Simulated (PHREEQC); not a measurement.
**Acid mine or pickling water: an equilibrium model**

Synthetic water in mmol/kgw, 40 °C, pH 3.4, pe 9.7:

```tsv
constituent	mmol/kgw
Na	0.173
K	0.194
Ca	1.97
Mg	0.729
Cl	1.98
S(6)	2.24
B	0.00436
```

Valence states are taken as typed.

Computed with PHREEQC (ion-association model, wateq4f.dat).

Task: Give the saturation index SI = log(IAP/K) of Epsomite (MgSO4:7H2O), Gypsum (CaSO4:2H2O), before anything precipitates. Which could form?

Result: Epsomite -4.31; Gypsum -1.29. All of them are undersaturated. (pH 3.40.)

At this temperature some constants are extrapolated from 25 °C, and those without enthalpy data are left unchanged.
